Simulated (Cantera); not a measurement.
Standard-state values (1 bar) from the NASA 1993 polynomials, evaluated with Cantera. Values are per mole of reaction as written; species without (g) are pure solids or liquids, kept so even where they would boil at 1 bar.

### Question
Between 2298 and 2548 K, where is each reaction favourable under standard conditions?
- B2O2(g) + 4 N(g) = 2 B + 2 N2O(g)

### Answer
- B2O2(g) + 4 N(g) = 2 B + 2 N2O(g): ΔG° is -304 kJ at 2298 K and -208 kJ at 2548 K; it stays negative (K > 1). ΔH° is -1165 kJ and ΔS° -375 J/K at 2548 K.
